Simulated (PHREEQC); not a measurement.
PHREEQC input (ion-association model, phreeqc.dat):

```
SOLUTION 1
  temp 25
  units mmol/kgw
  pH 7 charge
  S(6) 2.29
  K 0.38
  B 0.49
END
```

Output (species under 1e-08 mol/kgw left out):

```
Initial solution 1.

-----------------------------Solution composition------------------------------

	Elements           Molality       Moles

	B                 4.900e-04   4.900e-04
	K                 3.800e-04   3.800e-04
	S(6)              2.290e-03   2.290e-03

----------------------------Description of solution----------------------------

                                       pH  =   2.461      Charge balance
                                       pe  =   4.000
    Specific Conductance (µS/cm,  25°C)  = 1538
                        Density (g/cm³)  =   0.99724
                               Volume (L)  =   1.00303
                        Activity of water  =   1.000
                 Ionic strength (mol/kgw)  =   5.906e-03
                       Mass of water (kg)  =   1.000e+00
                 Total alkalinity (eq/kg)  =  -4.200e-03
                       Temperature (°C)  =  25.00
                  Electrical balance (eq)  =   1.328e-14
 Percent error, 100*(Cat-|An|)/(Cat+|An|)  =   0.00
                               Iterations  =   8
                                  Total H  = 1.110181e+02
                                  Total O  = 5.551685e+01

----------------------------Distribution of species----------------------------

                                               Log       Log       Log    mole V
   Species          Molality    Activity  Molality  Activity     Gamma  cm³/mol

   H+              3.722e-03   3.458e-03    -2.429    -2.461    -0.032      0.00
   H2O             5.551e+01   9.999e-01     1.744    -0.000     0.000     18.07
B             4.900e-04
   H3BO3           4.900e-04   4.907e-04    -3.310    -3.309     0.001     39.23
K             3.800e-04
   K+              3.765e-04   3.466e-04    -3.424    -3.460    -0.036      9.05
   KSO4-           3.459e-06   3.194e-06    -5.461    -5.496    -0.034     34.15
S(6)          2.290e-03
   SO4-2           1.808e-03   1.312e-03    -2.743    -2.882    -0.139     14.68
   HSO4-           4.784e-04   4.409e-04    -3.320    -3.356    -0.035     40.32
   KSO4-           3.459e-06   3.194e-06    -5.461    -5.496    -0.034     34.15

------------------------------Saturation indices-------------------------------

  Phase               SI** log IAP   log K(298 K,   1 atm)

  H2(g)           -12.97    -16.07   -3.10  H2
  H2O(g)           -1.50     -0.00    1.50  H2O
  O2(g)           -57.34    -60.24   -2.89  O2

**For a gas, SI = log10(fugacity). Fugacity = pressure * phi / 1 atm.
  For ideal gases, phi = 1.
```

No solid was allowed to form. Rows of some solids may be left out of the saturation table. The pe isn't typed and stays at its default of 4, so the indices of metals, sulfur and redox gases mean little.
